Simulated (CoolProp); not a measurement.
A single-stage vapour-compression cycle with the fluid: evaporating at 218.15 K (dew point), condensing at 254.15 K (bubble point), superheat 5 K, subcooling 2 K, compressor efficiency 0.75, no pressure losses. The same conditions are run with several fluids, on thermodynamics alone (safety and materials aside).

The numbers come from the reference Helmholtz-energy equation of state of each fluid (CHF3 (R23): Penoncello 2003; dimethyl ether: Wu 2011; fluoroethane (R161): Wu 2012; C2F6 (R116): Lemmon 2006; hydrogen chloride: Thol 2018; R125: Lemmon 2005) in CoolProp.

| fluid | cooling COP | pressure ratio | discharge temperature (K) | refrigerating effect (kJ/kg) | volumetric capacity (kJ/m³) |
|---|---|---|---|---|---|
| CHF3 (R23) | 3.68 | 3.70 | 299.9 | 172 | 2770 |
| dimethyl ether | 4.03 | 5.90 | 304.5 | 429 | 237 |
| fluoroethane (R161) | 3.99 | 5.25 | 309.4 | 381 | 424 |
| C2F6 (R116) | 3.49 | 3.57 | 264.1 | 72.9 | 1800 |
| hydrogen chloride | 3.71 | 3.53 | 344.4 | 353 | 3220 |
| R125 | 3.91 | 4.91 | 275.7 | 132 | 630 |
